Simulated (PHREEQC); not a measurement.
Predominance of Mn at 25 °C: total Mn 2e-05 mol/kgw, in an inert sodium salt; pH is set by adding NaOH or an inert acid, and the ionic strength runs from 0.10 to 0.63 mol/kgw over the map. No CO2 enters from the air. The second axis is log10 of total C(4) in mol/kgw; Mn is present as Mn(2), closed to oxygen. The run lets Rhodochrosite, Pyrochroite precipitate or redissolve, and no other solid.  Each point names the form that holds most of the Mn.

Computed with PHREEQC (ion-association model, wateq4f.dat).

```
log total C(4) | pH from 4 to 13 in steps of 0.75
    -1 | aaadbbbbbbbcc
 -1.33 | aaaabbbbbbbcc
 -1.67 | aaaabbbbbbbcc
    -2 | aaaabbbbbbbcc
 -2.33 | aaaaabbbbbbcc
 -2.67 | aaaaabbbbbccc
    -3 | aaaaaabbbbccc
 -3.33 | aaaaaabbbbccc
 -3.67 | aaaaaabbbbccc
    -4 | aaaaaaabbbccc
 -4.33 | aaaaaaaabcccc
 -4.67 | aaaaaaaaacccc
    -5 | aaaaaaaaacccc
```

Key: a = Mn+2, b = Rhodochrosite (solid), c = Pyrochroite (solid), d = MnHCO3+.

Phases and species missing from the database can't appear, and slow reactions may keep a real system off this map.
